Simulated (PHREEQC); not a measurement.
Consider water at 31 °C with 62 mmol/kgw K2SO4, 1.1 mmol/kgw SrCl2 and 41 mmol/kgw LiI. Closed to the air; pH follows from the charge balance.

Model: ion-association model, wateq4f.dat, run in PHREEQC.

**Question.** The ionic strength comes out as 0.201 mol/kgw. What activity coefficients do I-, Li+, KSO4-, LiSO4-, SO4-2 get?

**Answer.** I- 0.74, Li+ 0.76, KSO4- 0.74, LiSO4- 0.74, SO4-2 0.29.

Precipitation was switched off in this run. The solution is supersaturated, for example in Celestite, so a real one may precipitate; this is no full list.
